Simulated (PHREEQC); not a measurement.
Na2CO3 is added in steps, without added water, to 1 kg of water holding 0.0022 mol KOH, 0.013 mol Fe(NO3)3 and 0.00056 mol CO2, at 20 °C. Oxygen alone is held at its pressure in air (log pO2 = -0.68). No CO2 enters from the air. Solids allowed: Goethite. Others were left out.

Base run: PHREEQC, ion-association model, phreeqc.dat. Each further column changes one thing. The table gives HCO3- (mol/kgw).

```csv
Na2CO3 added (mol),base,KOH replaced by KF at the same molality,diluted 2-fold with water,no solid may form
0,8.74e-9,9.00e-9,8.11e-9,6.31e-8
0.0045,1.04e-7,1.07e-7,2.71e-7,1.94e-6
0.01013,3.70e-7,3.77e-7,0.00184,0.000335
0.01463,1.15e-6,…,0.0107,…
0.02025,0.00364,0.00150,0.0186,0.0134
0.02475,0.0125,0.0103,0.0186,0.0200
0.03037,0.0234,0.0212,0.0186,0.0277
0.03488,0.0320,0.0299,0.0186,0.0333
0.0405,0.0367,0.0385,0.0186,…
0.045,0.0367,0.0388,0.0185,0.0410
```

Question: What belongs in the gaps?

Answer: 
- 0.01463, KOH replaced by KF at the same molality: 1.14e-6
- 0.01463, no solid may form: 0.00463
- 0.0405, no solid may form: 0.0384

 Fluoro complexes past AlF4- and FeF3 are missing from the database. In at least one series the solution becomes supersaturated in solids that the run did not let form, among them Goethite.
